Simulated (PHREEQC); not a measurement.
Solution (25 °C): 0.022 mol/kgw KH2PO4 and 8.9e-07 mol/kgw H4SiO4. Closed to the air; pH follows from the charge balance.

The numbers come from PHREEQC with the ion-association model, phreeqc.dat.

Give the saturation index SI = log(IAP/K) of Chalcedony (SiO2), SiO2(a) (SiO2), Quartz (SiO2), before anything precipitates. Which could form?

Chalcedony -2.50; SiO2(a) -3.34; Quartz -2.07. All of them are undersaturated. (pH 4.63.)
